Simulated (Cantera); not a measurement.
A freely propagating, adiabatic, planar premixed flame of 4.31 % C₂H₆, 17.7 % O₂, 78.0 % N₂, equivalence ratio 0.85, unburnt at 325 K and 1.01 bar; mixture-averaged transport, grid criteria slope 0.08 and curve 0.16, no radiation.

Cantera simulation using GRI-Mech 3.0 (53 species, 325 reactions); the numbers are that mechanism's predictions, not measurements. Burning velocities carry a grid error of a few per cent, more on coarse grids.

Predict: laminar burning velocity; thermal thickness; peak x(CH₂); peak x(CH₂CO); peak x(HO₂).


```json
{
  "laminar_burning_velocity": "28.7 cm/s",
  "thermal_thickness": "0.519 mm",
  "peak x(CH₂)": "1.92e-5",
  "peak x(CH₂CO)": "0.000581",
  "peak x(HO₂)": "0.000330"
}
```
